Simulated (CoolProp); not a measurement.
A single-stage vapour-compression cycle with the fluid: evaporating at 307.15 K (dew point), condensing at 343.15 K (bubble point), superheat 8 K, subcooling 8 K, compressor efficiency 0.65, no pressure losses. The same conditions are run with several fluids, on thermodynamics alone (safety and materials aside).

Model: reference Helmholtz-energy equation of state of each fluid (R113: Marx 1992; cyclopentane: Gedanitz 2015; R1234yf: Lemmon 2022; 1,2-dichloroethane: Thol 2015; propylene: Lemmon 2013; carbonyl sulfide: Lemmon 2006), in CoolProp.

Problem. Rank R113, cyclopentane, R1234yf, 1,2-dichloroethane, propylene, carbonyl sulfide by cooling COP, highest first.

Solution. 1,2-dichloroethane (5.26), cyclopentane (5.22), R113 (5.13), carbonyl sulfide (4.53), R1234yf (4.42), propylene (4.34)

```
fluid               pressure ratio  discharge temperature (K)  refrigerating effect (kJ/kg)  volumetric capacity (kJ/m³)
------------------  --------------  -------------------------  ----------------------------  ---------------------------
R113                          3.19                      354.1                           128                          592
cyclopentane                  3.21                      366.5                           356                          582
R1234yf                       2.34                      355.0                           104                         4840
1,2-dichloroethane            4.09                      385.7                           320                          194
propylene                     2.15                      365.7                           251                         7270
carbonyl sulfide              2.13                      388.3                           200                         8850
```
